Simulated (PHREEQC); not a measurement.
Part of a PHREEQC output (ion-association model, phreeqc.dat) (species under 1e-09 mol/kgw left out):

```
Initial solution 1.

-----------------------------Solution composition------------------------------

	Elements           Molality       Moles

	Cd                1.800e-01   1.800e-01
	Cl                3.600e-01   3.600e-01

----------------------------Description of solution----------------------------

                                       pH  =   5.280      Charge balance
                                       pe  =   4.000
    Specific Conductance (µS/cm,  25°C)  = 11248
                        Density (g/cm³)  =   1.02535
                               Volume (L)  =   1.00745
                        Activity of water  =   0.994
                 Ionic strength (mol/kgw)  =   1.868e-01
                       Mass of water (kg)  =   1.000e+00
                 Total alkalinity (eq/kg)  =   1.863e-14
                       Temperature (°C)  =  25.00
                  Electrical balance (eq)  =  -8.669e-12
 Percent error, 100*(Cat-|An|)/(Cat+|An|)  =  -0.00
                               Iterations  =   7
                                  Total H  = 1.110124e+02
                                  Total O  = 5.550622e+01

----------------------------Distribution of species----------------------------

                                               Log       Log       Log    mole V
   Species          Molality    Activity  Molality  Activity     Gamma  cm³/mol

   H+              6.565e-06   5.253e-06    -5.183    -5.280    -0.097      0.00
   OH-             2.689e-09   1.916e-09    -8.570    -8.718    -0.147     -3.53
   H2O             5.551e+01   9.942e-01     1.744    -0.003     0.000     18.07
Cd            1.800e-01
   CdCl+           1.129e-01   8.462e-02    -0.947    -1.073    -0.125      7.48
   CdCl2           3.856e-02   4.025e-02    -1.414    -1.395     0.019     23.14
   Cd+2            2.463e-02   7.766e-03    -1.608    -2.110    -0.501    -17.91
   CdCl3-          3.867e-03   2.898e-03    -2.413    -2.538    -0.125     69.70
   CdOHCl          6.337e-06   6.615e-06    -5.198    -5.179     0.019     (0)
   CdOH+           1.631e-07   1.222e-07    -6.787    -6.913    -0.125     (0)
   Cd2OH+3         6.244e-08   4.650e-09    -7.205    -8.333    -1.128     (0)
Cl            3.600e-01
   Cl-             1.583e-01   1.141e-01    -0.800    -0.943    -0.142     18.44
   CdCl+           1.129e-01   8.462e-02    -0.947    -1.073    -0.125      7.48
   CdCl2           3.856e-02   4.025e-02    -1.414    -1.395     0.019     23.14
   CdCl3-          3.867e-03   2.898e-03    -2.413    -2.538    -0.125     69.70
   CdOHCl          6.337e-06   6.615e-06    -5.198    -5.179     0.019     (0)

------------------------------Saturation indices-------------------------------

  Phase               SI** log IAP   log K(298 K,   1 atm)

  Cd(OH)2          -5.21      8.44   13.65  Cd(OH)2
  H2(g)           -18.61    -21.71   -3.10  H2
  H2O(g)           -1.51     -0.00    1.50  H2O
  O2(g)           -46.07    -48.97   -2.89  O2

**For a gas, SI = log10(fugacity). Fugacity = pressure * phi / 1 atm.
  For ideal gases, phi = 1.
```

Question: What share of the Cl does its main species hold, and what mean charge does dissolved Cl carry?

Answer: Cl- holds 44 % of the Cl; over all its species the charge per Cl is -0.14.

No solid was allowed to form. Rows of some solids may be left out of the saturation table. The pe isn't typed and stays at its default of 4, so the indices of metals, sulfur and redox gases mean little. The printed conductance leaves out ions that have no diffusion coefficient in the database.
